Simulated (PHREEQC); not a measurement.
Part of a PHREEQC output (ion-association model, wateq4f.dat) (species under 1e-09 mol/kgw left out):

```
Initial solution 1.

-----------------------------Solution composition------------------------------

	Elements           Molality       Moles

	C(4)              3.100e-03   3.100e-03
	Cl                4.200e-02   4.200e-02
	F                 1.600e-04   1.600e-04
	Fe(2)             1.600e-02   1.600e-02
	K                 1.310e-02   1.310e-02
	Na                1.600e-04   1.600e-04

----------------------------Description of solution----------------------------

                                       pH  =   7.235      Charge balance
                                       pe  =   4.000
                        Activity of water  =   0.999
                 Ionic strength (mol/kgw)  =   5.774e-02
                       Mass of water (kg)  =   1.000e+00
                 Total alkalinity (eq/kg)  =   3.100e-03
                       Total CO2 (mol/kg)  =   3.100e-03
                       Temperature (°C)  =  20.00
                  Electrical balance (eq)  =   1.438e-14
 Percent error, 100*(Cat-|An|)/(Cat+|An|)  =   0.00
                               Iterations  =   9
                                  Total H  = 1.110152e+02
                                  Total O  = 5.551536e+01

----------------------------Distribution of species----------------------------

                                               Log       Log       Log    mole V
   Species          Molality    Activity  Molality  Activity     Gamma  cm³/mol

   OH-             1.450e-07   1.164e-07    -6.839    -6.934    -0.095     (0)
   H+              6.861e-08   5.825e-08    -7.164    -7.235    -0.071      0.00
   H2O             5.551e+01   9.988e-01     1.744    -0.001     0.000     18.05
C(4)          3.100e-03
   HCO3-           1.645e-03   1.351e-03    -2.784    -2.869    -0.085     (0)
   FeHCO3+         1.111e-03   9.046e-04    -2.954    -3.044    -0.089     (0)
   CO2             1.874e-04   1.899e-04    -3.727    -3.722     0.006     (0)
   FeCO3           1.548e-04   1.569e-04    -3.810    -3.804     0.006     (0)
   CO3-2           2.143e-06   9.771e-07    -5.669    -6.010    -0.341     (0)
   NaHCO3          9.789e-08   9.920e-08    -7.009    -7.003     0.006     (0)
   NaCO3-          2.236e-09   1.838e-09    -8.650    -8.736    -0.085     (0)
Cl            4.200e-02
   Cl-             4.162e-02   3.349e-02    -1.381    -1.475    -0.094     (0)
   FeCl+           3.783e-04   3.095e-04    -3.422    -3.509    -0.087     (0)
F             1.600e-04
   F-              1.501e-04   1.205e-04    -3.824    -3.919    -0.095     (0)
   FeF+            9.907e-06   8.067e-06    -5.004    -5.093    -0.089     (0)
   HF              9.504e-09   9.631e-09    -8.022    -8.016     0.006     (0)
   NaF             8.933e-09   9.053e-09    -8.049    -8.043     0.006     (0)
Fe(2)         1.600e-02
   Fe+2            1.432e-02   6.694e-03    -1.844    -2.174    -0.330     (0)
   FeHCO3+         1.111e-03   9.046e-04    -2.954    -3.044    -0.089     (0)
   FeCl+           3.783e-04   3.095e-04    -3.422    -3.509    -0.087     (0)
   FeCO3           1.548e-04   1.569e-04    -3.810    -3.804     0.006     (0)
   FeOH+           3.034e-05   2.482e-05    -4.518    -4.605    -0.087     (0)
   FeF+            9.907e-06   8.067e-06    -5.004    -5.093    -0.089     (0)
   Fe(OH)2         2.297e-09   2.328e-09    -8.639    -8.633     0.006     (0)
K             1.310e-02
   K+              1.310e-02   1.054e-02    -1.883    -1.977    -0.094     (0)
Na            1.600e-04
   Na+             1.599e-04   1.305e-04    -3.796    -3.884    -0.088     (0)
   NaHCO3          9.789e-08   9.920e-08    -7.009    -7.003     0.006     (0)
   NaF             8.933e-09   9.053e-09    -8.049    -8.043     0.006     (0)
   NaCO3-          2.236e-09   1.838e-09    -8.650    -8.736    -0.085     (0)

------------------------------Saturation indices-------------------------------

  Phase               SI** log IAP   log K(293 K,   1 atm)

  CO2(g)           -2.31     -3.72   -1.41  CO2
  H2(g)           -22.47    -25.60   -3.13  H2
  H2O(g)           -1.64     -0.00    1.64  H2O
  Halite           -6.93     -5.36    1.57  NaCl
  Nahcolite        -6.16     -6.75   -0.59  NaHCO3
  Natron          -12.28    -13.78   -1.51  Na2CO3:10H2O
  O2(g)           -39.97    -42.83   -2.85  O2
  Siderite          2.67     -8.18  -10.86  FeCO3
  Siderite(d)(3)    2.27     -8.18  -10.45  FeCO3
  Thermonatrite   -13.94    -13.78    0.16  Na2CO3:H2O
  Trona           -19.96    -20.53   -0.57  NaHCO3:Na2CO3:2H2O

**For a gas, SI = log10(fugacity). Fugacity = pressure * phi / 1 atm.
  For ideal gases, phi = 1.
```

### Question
What share of the C does its main species hold, and what mean charge does dissolved C carry?

### Answer
HCO3- holds 53 % of the C; over all its species the charge per C is -0.17.

No solid was allowed to form. Saturation is exceeded, for instance for Siderite; the values hold only as long as no solid forms. Fluoro complexes past AlF4- and FeF3 are missing from the database. Rows of some solids may be left out of the saturation table. The pe isn't typed and stays at its default of 4, so the indices of metals, sulfur and redox gases mean little.
